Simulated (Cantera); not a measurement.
An adiabatic, constant-volume homogeneous reactor starts with CH4 : O2 : N2 : H2O = 1 : 1 : 3.76 : 0.18 (molar parts), at 1223 K and 2.86 atm. Integrator tolerance rtol = 1e-08.

Model: GRI-Mech 3.0 (53 species, 325 reactions), integrated in Cantera.

### Question
What does this change do: N2 3.76 to 5.3 parts?

### Answer
```json
[
 {"quantity": "time of steepest temperature rise", "before": "18.6 ms", "after": "25.3 ms"},
 {"quantity": "temperature at 5.00 s", "before": "2563 K", "after": "2369 K"},
 {"quantity": "equilibrium temperature", "before": "2563 K", "after": "2369 K"},
 {"quantity": "x(CH4) at 5.00 s", "before": "4.33e-10 (gas-phase equilibrium 4.87e-10)", "after": "4.47e-10 (gas-phase equilibrium 5.05e-10)"},
 {"quantity": "x(O2) at 5.00 s", "before": "7.99e-6 (gas-phase equilibrium 7.99e-6)", "after": "1.24e-6 (gas-phase equilibrium 1.24e-6)"},
 {"quantity": "x(H2O) at 5.00 s", "before": "0.150 (gas-phase equilibrium 0.150)", "after": "0.123 (gas-phase equilibrium 0.123)"},
 {"quantity": "x(H2O2) at 5.00 s", "before": "9.10e-9 (gas-phase equilibrium 9.10e-9)", "after": "1.81e-9 (gas-phase equilibrium 1.81e-9)"},
 {"quantity": "x(CH2O) at 5.00 s", "before": "5.73e-8 (gas-phase equilibrium 5.73e-8)", "after": "3.46e-8 (gas-phase equilibrium 3.46e-8)"}
]
```

### Question
What does this change do: initial temperature 1223 to 1250 K?

### Answer
```json
[
 {"quantity": "time of steepest temperature rise", "before": "18.6 ms", "after": "13.1 ms"},
 {"quantity": "temperature at 5.00 s", "before": "2563 K", "after": "2583 K"},
 {"quantity": "equilibrium temperature", "before": "2563 K", "after": "2583 K"},
 {"quantity": "x(CH4) at 5.00 s", "before": "4.33e-10 (gas-phase equilibrium 4.87e-10)", "after": "3.87e-10 (gas-phase equilibrium 4.37e-10)"},
 {"quantity": "x(O2) at 5.00 s", "before": "7.99e-6 (gas-phase equilibrium 7.99e-6)", "after": "9.79e-6 (gas-phase equilibrium 9.79e-6)"},
 {"quantity": "x(H2O) at 5.00 s", "before": "0.150 (gas-phase equilibrium 0.150)", "after": "0.150 (gas-phase equilibrium 0.150)"},
 {"quantity": "x(H2O2) at 5.00 s", "before": "9.10e-9 (gas-phase equilibrium 9.10e-9)", "after": "1.04e-8 (gas-phase equilibrium 1.04e-8)"},
 {"quantity": "x(CH2O) at 5.00 s", "before": "5.73e-8 (gas-phase equilibrium 5.73e-8)", "after": "5.64e-8 (gas-phase equilibrium 5.64e-8)"}
]
```
